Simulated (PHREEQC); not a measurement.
A solution holds 0.021 mol ZnSO4, 0.0035 mol MgSO4 and 4.3e-05 mol Na2SO4 per kg of water, at 25 °C. Closed to the air; pH follows from the charge balance.

The numbers come from PHREEQC with the ion-association model, wateq4f.dat.

Each row changes one thing in this solution. Precipitation was switched off in this run.

```tsv
case	pH	ionic strength (mol/kgw)	SO4-2 (mol/kgw)	Mg+2 (mol/kgw)	MgSO4 (mol/kgw)	NaSO4- (mol/kgw)	SI of Epsomite (MgSO4:7H2O)	SI of Brucite (Mg(OH)2)
as made	5.69	0.0575	0.0135	0.00212	0.00138	2.49e-6	-3.09	-8.46
ZnSO4 left out	6.92	0.0111	0.00277	0.00273	0.000770	7.74e-7	-3.34	-5.74
temperature from 25 to 35 °C	5.56	0.0562	0.0132	0.00194	0.00156	2.57e-6	-3.21	-8.13
ZnSO4 replaced by CdSO4 at the same molality	6.24	0.0551	0.0126	0.00216	0.00134	2.36e-6	-3.10	-7.35
ZnSO4 replaced by K2SO4 at the same molality	7.07	0.0657	0.0205	0.00183	0.00167	3.58e-6	-3.00	-5.78
diluted 10-fold with water	5.96	0.00799	0.00199	0.000286	6.45e-5	5.90e-8	-4.42	-8.62
ZnSO4 replaced by NiSO4 at the same molality	6.15	0.0623	0.0156	0.00204	0.00146	2.79e-6	-3.06	-7.57
```
